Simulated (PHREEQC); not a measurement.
Predominance of Mn at 25 °C: total Mn 0.001 mol/kgw, in an inert sodium salt; pH is set by adding NaOH or an inert acid, and the ionic strength runs from 0.0061 to 0.54 mol/kgw over the map. No CO2 enters from the air. The second axis is log10 of total C(4) in mol/kgw; Mn is present as Mn(2), closed to oxygen. Only these solids could form: Rhodochrosite, Pyrochroite.  Each point names the form that holds most of the Mn.

Computed with PHREEQC (ion-association model, wateq4f.dat).

```
log total C(4) | pH from 1 to 13 in steps of 0.75
    -1 | A A A A A A C C C C C C C C C B B
  -1.5 | A A A A A A C C C C C C C C C B B
    -2 | A A A A A A A C C C C C C C C B B
  -2.5 | A A A A A A A C C C C C C C C B B
    -3 | A A A A A A A A C C C C C C B B B
  -3.5 | A A A A A A A A A A A A B B B B B
    -4 | A A A A A A A A A A A A B B B B B
  -4.5 | A A A A A A A A A A A A B B B B B
    -5 | A A A A A A A A A A A A B B B B B
  -5.5 | A A A A A A A A A A A A B B B B B
    -6 | A A A A A A A A A A A A B B B B B
  -6.5 | A A A A A A A A A A A A B B B B B
    -7 | A A A A A A A A A A A A B B B B B
```

Key: A = Mn+2, B = Pyrochroite (solid), C = Rhodochrosite (solid).

Phases and species missing from the database can't appear, and slow reactions may keep a real system off this map.
